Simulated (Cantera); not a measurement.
Cantera run:

```python
import numpy as np
import cantera as ct

gas_names = """
    C CN CO CO2 C2 CCN CNC C2N2 C2O C3 C3O2 C4 C4N2 C5 N NCO NO NO2 NO3 N2 N2O O O2 O3 Si SiC SiC2 SiN
    SiO SiO2 Si2 Si2C Si2N Si3
""".split()
cond_names = """
    C(gr) Si(cr) Si(L) SiC(b) SiO2(Lqz) SiO2(hqz) SiO2(L) Si2N2O(s) Si3N4(a)
""".split()


# ... load() reads the species with a 1 bar reference pressure and builds the phases ...
atoms = {
    'Si3N4': {'Si': 3, 'N': 4},
    'CO2': {'C': 1, 'O': 2},
    'N2': {'N': 2},
}
top_T = {'C(gr)': 4500, 'SiC(b)': 3050, 'Si2N2O(s)': 2100, 'Si3N4(a)': 2400}  # K; cautious upper limits of use, not melting points


# ... equilibrate(T, P, feed) seeds the gas with the atoms and calls Mixture.equilibrate('TP', solver="vcs", rtol=1e-11, max_steps=5000) ...
results = []
P = 1333.22  # Pa
for T in [1175, 1225, 1275, 1325, 1375, 1425, 1475, 1525, 1575, 1625, 1675, 1725, 1775]:
    for m in [20, 30, 44, 66, 97, 140, 210, 320]:
        feed = {'Si3N4': 1, 'CO2': 0.21, 'N2': m}  # mol
        mix = equilibrate(T, P, feed)
        results.append((T, P, feed, dict(zip(mix.species_names, mix.species_moles))))

for T, P, feed, n in results:
    print(f"{T:7g} {feed['N2']:10.4g}  " + (" + ".join(c for c in cond_names if n.get(c, 0) > 1e-12) or "gas only"))
```

Result:

```
   1175         20  C(gr) + Si2N2O(s) + Si3N4(a)
   1175         30  C(gr) + Si2N2O(s) + Si3N4(a)
   1175         44  C(gr) + Si2N2O(s) + Si3N4(a)
   1175         66  C(gr) + Si2N2O(s) + Si3N4(a)
   1175         97  C(gr) + Si2N2O(s) + Si3N4(a)
   1175        140  C(gr) + Si2N2O(s) + Si3N4(a)
   1175        210  C(gr) + Si2N2O(s) + Si3N4(a)
   1175        320  C(gr) + Si2N2O(s) + Si3N4(a)
   1225         20  C(gr) + Si2N2O(s) + Si3N4(a)
   1225         30  C(gr) + Si2N2O(s) + Si3N4(a)
   1225         44  C(gr) + Si2N2O(s) + Si3N4(a)
   1225         66  C(gr) + Si2N2O(s) + Si3N4(a)
   1225         97  C(gr) + Si2N2O(s) + Si3N4(a)
   1225        140  C(gr) + Si2N2O(s) + Si3N4(a)
   1225        210  C(gr) + Si2N2O(s) + Si3N4(a)
   1225        320  C(gr) + Si2N2O(s) + Si3N4(a)
   1275         20  C(gr) + Si2N2O(s) + Si3N4(a)
   1275         30  C(gr) + Si2N2O(s) + Si3N4(a)
   1275         44  C(gr) + Si2N2O(s) + Si3N4(a)
   1275         66  C(gr) + Si2N2O(s) + Si3N4(a)
   1275         97  C(gr) + Si2N2O(s) + Si3N4(a)
   1275        140  C(gr) + Si2N2O(s) + Si3N4(a)
   1275        210  C(gr) + Si2N2O(s) + Si3N4(a)
   1275        320  C(gr) + Si2N2O(s) + Si3N4(a)
   1325         20  C(gr) + Si2N2O(s) + Si3N4(a)
   1325         30  C(gr) + Si2N2O(s) + Si3N4(a)
   1325         44  C(gr) + Si2N2O(s) + Si3N4(a)
   1325         66  C(gr) + Si2N2O(s) + Si3N4(a)
   1325         97  C(gr) + Si2N2O(s) + Si3N4(a)
   1325        140  C(gr) + Si2N2O(s) + Si3N4(a)
   1325        210  C(gr) + Si2N2O(s) + Si3N4(a)
   1325        320  C(gr) + Si2N2O(s) + Si3N4(a)
   1375         20  C(gr) + Si2N2O(s) + Si3N4(a)
   1375         30  C(gr) + Si2N2O(s) + Si3N4(a)
   1375         44  C(gr) + Si2N2O(s) + Si3N4(a)
   1375         66  C(gr) + Si2N2O(s) + Si3N4(a)
   1375         97  C(gr) + Si2N2O(s) + Si3N4(a)
   1375        140  C(gr) + Si2N2O(s) + Si3N4(a)
   1375        210  C(gr) + Si2N2O(s) + Si3N4(a)
   1375        320  C(gr) + Si2N2O(s) + Si3N4(a)
   1425         20  SiC(b) + Si2N2O(s) + Si3N4(a)
   1425         30  SiC(b) + Si2N2O(s) + Si3N4(a)
   1425         44  SiC(b) + Si2N2O(s) + Si3N4(a)
   1425         66  SiC(b) + Si2N2O(s) + Si3N4(a)
   1425         97  SiC(b) + Si2N2O(s) + Si3N4(a)
   1425        140  SiC(b) + Si2N2O(s) + Si3N4(a)
   1425        210  SiC(b) + Si2N2O(s) + Si3N4(a)
   1425        320  SiC(b) + Si2N2O(s) + Si3N4(a)
   1475         20  SiC(b) + Si2N2O(s) + Si3N4(a)
   1475         30  SiC(b) + Si2N2O(s) + Si3N4(a)
   1475         44  SiC(b) + Si2N2O(s) + Si3N4(a)
   1475         66  SiC(b) + Si2N2O(s) + Si3N4(a)
   1475         97  SiC(b) + Si2N2O(s) + Si3N4(a)
   1475        140  SiC(b) + Si2N2O(s) + Si3N4(a)
   1475        210  SiC(b) + Si2N2O(s) + Si3N4(a)
   1475        320  SiC(b) + Si2N2O(s) + Si3N4(a)
   1525         20  SiC(b) + Si2N2O(s) + Si3N4(a)
   1525         30  SiC(b) + Si2N2O(s) + Si3N4(a)
   1525         44  SiC(b) + Si2N2O(s) + Si3N4(a)
   1525         66  SiC(b) + Si2N2O(s) + Si3N4(a)
   1525         97  SiC(b) + Si2N2O(s) + Si3N4(a)
   1525        140  SiC(b) + Si2N2O(s) + Si3N4(a)
   1525        210  SiC(b) + Si2N2O(s) + Si3N4(a)
   1525        320  SiC(b) + Si2N2O(s) + Si3N4(a)
   1575         20  SiC(b) + Si2N2O(s) + Si3N4(a)
   1575         30  SiC(b) + Si2N2O(s) + Si3N4(a)
   1575         44  SiC(b) + Si2N2O(s) + Si3N4(a)
   1575         66  SiC(b) + Si2N2O(s) + Si3N4(a)
   1575         97  SiC(b) + Si2N2O(s) + Si3N4(a)
   1575        140  SiC(b) + Si2N2O(s) + Si3N4(a)
   1575        210  SiC(b) + Si2N2O(s) + Si3N4(a)
   1575        320  Si2N2O(s) + Si3N4(a)
   1625         20  SiC(b) + Si2N2O(s) + Si3N4(a)
   1625         30  SiC(b) + Si2N2O(s) + Si3N4(a)
   1625         44  SiC(b) + Si2N2O(s) + Si3N4(a)
   1625         66  SiC(b) + Si2N2O(s) + Si3N4(a)
   1625         97  SiC(b) + Si2N2O(s) + Si3N4(a)
   1625        140  SiC(b) + Si2N2O(s) + Si3N4(a)
   1625        210  Si2N2O(s) + Si3N4(a)
   1625        320  Si2N2O(s) + Si3N4(a)
   1675         20  SiC(b) + Si2N2O(s) + Si3N4(a)
   1675         30  SiC(b) + Si2N2O(s) + Si3N4(a)
   1675         44  SiC(b) + Si2N2O(s) + Si3N4(a)
   1675         66  SiC(b) + Si2N2O(s) + Si3N4(a)
   1675         97  SiC(b) + Si2N2O(s) + Si3N4(a)
   1675        140  Si2N2O(s) + Si3N4(a)
   1675        210  Si3N4(a)
   1675        320  Si3N4(a)
   1725         20  SiC(b) + Si2N2O(s) + Si3N4(a)
   1725         30  SiC(b) + Si2N2O(s) + Si3N4(a)
   1725         44  SiC(b) + Si2N2O(s) + Si3N4(a)
   1725         66  SiC(b) + Si3N4(a)
   1725         97  SiC(b) + Si3N4(a)
   1725        140  SiC(b) + Si3N4(a)
   1725        210  SiC(b) + Si3N4(a)
   1725        320  SiC(b) + Si3N4(a)
   1775         20  SiC(b) + Si2N2O(s) + Si3N4(a)
   1775         30  SiC(b) + Si3N4(a)
   1775         44  SiC(b) + Si3N4(a)
   1775         66  SiC(b) + Si3N4(a)
   1775         97  SiC(b) + Si3N4(a)
   1775        140  SiC(b) + Si3N4(a)
   1775        210  SiC(b) + Si3N4(a)
   1775        320  SiC(b) + Si3N4(a)
```

Method: chemical equilibrium by Gibbs-energy minimisation in Cantera with the NASA 1993 tables (ideal gas, pure condensed phases). Mutual solubility and eutectic melting of coexisting phases are not modelled.
